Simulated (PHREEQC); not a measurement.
Part of a PHREEQC output (ion-association model, phreeqc.dat) (species under 1e-09 mol/kgw left out):

```
Initial solution 1.

-----------------------------Solution composition------------------------------

	Elements           Molality       Moles

	Cl                6.800e-02   6.800e-02
	S(6)              2.900e-03   2.900e-03
	Tma               9.000e-03   9.000e-03
	Zn                2.900e-03   2.900e-03

----------------------------Description of solution----------------------------

                                       pH  =   1.328      Charge balance
                                       pe  =   4.000
    Specific Conductance (µS/cm,  55°C)  = 37764
                        Density (g/cm³)  =   0.98798
                               Volume (L)  =   1.01582
                        Activity of water  =   0.998
                 Ionic strength (mol/kgw)  =   7.353e-02
                       Mass of water (kg)  =   1.000e+00
                 Total alkalinity (eq/kg)  =  -5.900e-02
                       Temperature (°C)  =  55.00
                  Electrical balance (eq)  =  -1.527e-15
 Percent error, 100*(Cat-|An|)/(Cat+|An|)  =  -0.00
                               Iterations  =   9
                                  Total H  = 1.110714e+02
                                  Total O  = 5.551782e+01

----------------------------Distribution of species----------------------------

                                               Log       Log       Log    mole V
   Species          Molality    Activity  Molality  Activity     Gamma  cm³/mol

   H+              5.665e-02   4.704e-02    -1.247    -1.328    -0.081      0.00
   H2O             5.551e+01   9.976e-01     1.744    -0.001     0.000     18.28
Cl            6.800e-02
   Cl-             6.740e-02   5.244e-02    -1.171    -1.280    -0.109     18.45
   ZnCl+           5.417e-04   4.228e-04    -3.266    -3.374    -0.108      6.50
   ZnCl2           2.547e-05   2.591e-05    -4.594    -4.587     0.007     61.01
   ZnCl3-          2.299e-06   1.795e-06    -5.638    -5.746    -0.108     18.35
   ZnCl4-2         1.482e-07   5.855e-08    -6.829    -7.232    -0.403    148.70
S(6)          2.900e-03
   HSO4-           2.349e-03   1.852e-03    -2.629    -2.732    -0.103     41.63
   SO4-2           5.003e-04   1.963e-04    -3.301    -3.707    -0.406     17.27
   ZnSO4           5.025e-05   5.111e-05    -4.299    -4.292     0.007     18.36
   Zn(SO4)2-2      1.712e-07   6.610e-08    -6.767    -7.180    -0.413      5.76
Tma           9.000e-03
   Tma+            9.000e-03   7.026e-03    -2.046    -2.153    -0.108     (0)
Zn            2.900e-03
   Zn+2            2.280e-03   9.006e-04    -2.642    -3.045    -0.403    -26.38
   ZnCl+           5.417e-04   4.228e-04    -3.266    -3.374    -0.108      6.50
   ZnSO4           5.025e-05   5.111e-05    -4.299    -4.292     0.007     18.36
   ZnCl2           2.547e-05   2.591e-05    -4.594    -4.587     0.007     61.01
   ZnCl3-          2.299e-06   1.795e-06    -5.638    -5.746    -0.108     18.35
   Zn(SO4)2-2      1.712e-07   6.610e-08    -6.767    -7.180    -0.413      5.76
   ZnCl4-2         1.482e-07   5.855e-08    -6.829    -7.232    -0.403    148.70

------------------------------Saturation indices-------------------------------

  Phase               SI** log IAP   log K(328 K,   1 atm)

  H2(g)           -10.78    -13.92   -3.14  H2
  H2O(g)           -0.81     -0.00    0.81  H2O
  O2(g)           -52.69    -55.74   -3.05  O2
  Zn(OH)2(e)      -11.89     -0.39   11.50  Zn(OH)2

**For a gas, SI = log10(fugacity). Fugacity = pressure * phi / 1 atm.
  For ideal gases, phi = 1.
```

### Question
What share of the Zn does its main species hold, and what mean charge does dissolved Zn carry?

### Answer
Zn+2 holds 79 % of the Zn; over all its species the charge per Zn is 1.76.

This is a speciation only: nothing precipitates in the calculation. (CH3)4N+ isn't in the database: it is added as a free cation with an ion size of 4 Å. At this temperature some constants are extrapolated from 25 °C, and those without enthalpy data are left unchanged. Rows of some solids may be left out of the saturation table. The pe isn't typed and stays at its default of 4, so the indices of metals, sulfur and redox gases mean little. The printed conductance leaves out ions that have no diffusion coefficient in the database. Solids whose constants lack an enthalpy keep their 25 °C log K in the table.
